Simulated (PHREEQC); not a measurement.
PHREEQC input (Pitzer model, pitzer.dat):

```
SOLUTION 1
  temp 25
  units mol/kgw
  pH 7 charge
  Cl 1.14
  Mg 0.81
  S(6) 0.24
END
```

Output (species under 1e-08 mol/kgw left out):

```
Initial solution 1.

-----------------------------Solution composition------------------------------

	Elements           Molality       Moles

	Cl                1.140e+00   1.140e+00
	Mg                8.100e-01   8.100e-01
	S(6)              2.400e-01   2.400e-01

----------------------------Description of solution----------------------------

                                       pH  =   6.258      Charge balance
                                       pe  =   4.000
    Specific Conductance (µS/cm,  25°C)  = 70586
                        Density (g/cm³)  =   1.06724
                               Volume (L)  =   1.01491
                        Activity of water  =   0.964
                 Ionic strength (mol/kgw)  =   2.670e+00
                       Mass of water (kg)  =   1.000e+00
                 Total alkalinity (eq/kg)  =   1.524e-14
                       Temperature (°C)  =  25.00
                  Electrical balance (eq)  =  -9.494e-10
 Percent error, 100*(Cat-|An|)/(Cat+|An|)  =  -0.00
                               Iterations  =  10
                         Gamma iterations  =   4
                      Osmotic coefficient  =   0.92570
                         Density of water  =   0.99704
                                  Total H  = 1.110124e+02
                                  Total O  = 5.646622e+01

----------------------------Distribution of species----------------------------

                                                    MacInnes  MacInnes
                                MacInnes       Log       Log       Log    mole V
   Species          Molality    Activity  Molality  Activity     Gamma  cm³/mol

   H+              5.238e-07   5.525e-07    -6.281    -6.258     0.023      0.00
   OH-             9.573e-08   1.766e-08    -7.019    -7.753    -0.734      0.31
   H2O             5.551e+01   9.641e-01     1.744    -0.016     0.000     18.07
Cl            1.140e+00
   Cl-             1.140e+00   6.492e-01     0.057    -0.188    -0.245     19.47
Mg            8.100e-01
   Mg+2            8.100e-01   2.505e-01    -0.092    -0.601    -0.510    -19.28
   MgOH+           8.676e-07   6.787e-07    -6.062    -6.168    -0.107     (0)
S(6)          2.400e-01
   SO4-2           2.400e-01   5.691e-03    -0.620    -2.245    -1.625     22.37
   HSO4-           4.396e-07   2.995e-07    -6.357    -6.524    -0.167     41.56

------------------------------Saturation indices-------------------------------

  Phase               SI** log IAP   log K(298 K,   1 atm)

  Bischofite       -5.66     -1.07    4.59  MgCl2:6H2O
  Brucite          -5.23    -16.11  -10.88  Mg(OH)2
  Epsomite         -1.11     -2.96   -1.85  MgSO4:7H2O
  H2O(g)           -1.52     -0.02    1.50  H2O
  Hexahydrite      -1.37     -2.94   -1.57  MgSO4:6H2O
  Kieserite        -2.59     -2.86   -0.27  MgSO4:H2O
  Leonhardite      -2.02     -2.91   -0.89  MgSO4:4H2O
  MgCl2_2H2O      -15.56     -1.01   14.56  MgCl2:2H2O
  MgCl2_4H2O       -8.02     -1.04    6.98  MgCl2:4H2O
  Pentahydrite     -1.64     -2.93   -1.28  MgSO4:5H2O

**For a gas, SI = log10(fugacity). Fugacity = pressure * phi / 1 atm.
  For ideal gases, phi = 1.
```

Precipitation was switched off in this run. Rows of some solids may be left out of the saturation table. The pe isn't typed and stays at its default of 4, so the indices of metals, sulfur and redox gases mean little.
